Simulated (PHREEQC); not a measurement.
Part of a PHREEQC output (ion-association model, phreeqc.dat) (species under 1e-09 mol/kgw left out):

```
Initial solution 1.

-----------------------------Solution composition------------------------------

	Elements           Molality       Moles

	Ca                1.100e-04   1.100e-04
	F                 1.700e-04   1.700e-04
	Na                1.700e-04   1.700e-04
	S(6)              1.100e-04   1.100e-04

----------------------------Description of solution----------------------------

                                       pH  =   6.378      Charge balance
                                       pe  =   4.000
    Specific Conductance (µS/cm,  85°C)  = 124
                        Density (g/cm³)  =   0.96863
                               Volume (L)  =   1.03241
                        Activity of water  =   1.000
                 Ionic strength (mol/kgw)  =   6.009e-04
                       Mass of water (kg)  =   1.000e+00
                 Total alkalinity (eq/kg)  =  -6.886e-16
                       Temperature (°C)  =  85.00
                  Electrical balance (eq)  =   7.791e-16
 Percent error, 100*(Cat-|An|)/(Cat+|An|)  =   0.00
                               Iterations  =   4
                                  Total H  = 1.110124e+02
                                  Total O  = 5.550666e+01

----------------------------Distribution of species----------------------------

                                               Log       Log       Log    mole V
   Species          Molality    Activity  Molality  Activity     Gamma  cm³/mol

   OH-             7.900e-07   7.654e-07    -6.102    -6.116    -0.014     -4.93
   H+              4.313e-07   4.184e-07    -6.365    -6.378    -0.013      0.00
   H2O             5.551e+01   1.000e+00     1.744    -0.000     0.000     18.60
Ca            1.100e-04
   Ca+2            1.077e-04   9.501e-05    -3.968    -4.022    -0.054    -19.16
   CaSO4           2.331e-06   2.331e-06    -5.632    -5.632     0.000      8.71
F             1.700e-04
   F-              1.696e-04   1.644e-04    -3.770    -3.784    -0.014     -2.99
   HF              3.396e-07   3.397e-07    -6.469    -6.469     0.000     13.97
   NaF             1.557e-08   1.557e-08    -7.808    -7.808     0.000      8.50
Na            1.700e-04
   Na+             1.699e-04   1.646e-04    -3.770    -3.784    -0.014      0.12
   NaSO4-          1.108e-07   1.074e-07    -6.955    -6.969    -0.014      8.18
   NaF             1.557e-08   1.557e-08    -7.808    -7.808     0.000      8.50
S(6)          1.100e-04
   SO4-2           1.075e-04   9.487e-05    -3.968    -4.023    -0.054     14.46
   CaSO4           2.331e-06   2.331e-06    -5.632    -5.632     0.000      8.71
   NaSO4-          1.108e-07   1.074e-07    -6.955    -6.969    -0.014      8.18
   HSO4-           1.885e-08   1.827e-08    -7.725    -7.738    -0.014     41.16

------------------------------Saturation indices-------------------------------

  Phase               SI** log IAP   log K(358 K,   1 atm)

  Fluorite         -1.39    -11.59  -10.20  CaF2
  Gypsum           -3.28     -8.05   -4.77  CaSO4:2H2O
  H2(g)           -21.00    -24.12   -3.12  H2
  H2O(g)           -0.25     -0.00    0.25  H2O
  O2(g)           -24.90    -28.01   -3.11  O2

**For a gas, SI = log10(fugacity). Fugacity = pressure * phi / 1 atm.
  For ideal gases, phi = 1.
```

Question: What share of the S does its main species hold, and what mean charge does dissolved S carry?

Answer: SO4-2 holds 98 % of the S; over all its species the charge per S is -1.96.

No solid was allowed to form. Species that the database lacks are ignored. Constants without temperature data keep their 25 °C values here. Rows of some solids may be left out of the saturation table. The pe isn't typed and stays at its default of 4, so the indices of metals, sulfur and redox gases mean little. Solids whose constants lack an enthalpy keep their 25 °C log K in the table.
